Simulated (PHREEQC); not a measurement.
**Acid mine or pickling water: speciation**

A made-up water analysis in mg/kgw, 25 °C, pH 3.24, pe 8.9:

| constituent | mg/kgw |
|---|---|
| Na | 8.93 |
| K | 19.5 |
| Ca | 90.7 |
| Mg | 54 |
| Cl | 91.2 |
| S(6) as SO4 | 708 |
| Zn | 0.923 |
| Cu(2) | 0.409 |
| Sr | 11.6 |
| Al | 75.4 |
| Pb | 6.32 |

Valence states are taken as typed.

Equilibrium calculation in PHREEQC: ion-association model, phreeqc.dat.

Give the saturation index SI = log(IAP/K) of Celestite (SrSO4), Gibbsite (Al(OH)3), Al(OH)3(a) (Al(OH)3), Gypsum (CaSO4:2H2O), Anglesite (PbSO4), before anything precipitates. Which could form?

Celestite -0.20; Gibbsite -2.02; Al(OH)3(a) -4.71; Gypsum -1.04; Anglesite +0.13. Supersaturated: Anglesite. (pH 3.24.)
